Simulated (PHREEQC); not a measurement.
A solution holds 5.9 mmol/kgw NaHCO3, 0.54 mmol/kgw Na2B4O7 and 16 mmol/kgw KCl, at 25 °C. Closed to the air; pH follows from the charge balance.

The numbers come from PHREEQC with the ion-association model, phreeqc.dat.

Q: Give the saturation index SI = log(IAP/K) of Halite (NaCl), Sylvite (KCl), before anything precipitates. Which could form?

A: Halite -5.65; Sylvite -4.62. All of them are undersaturated. (pH 8.90.)
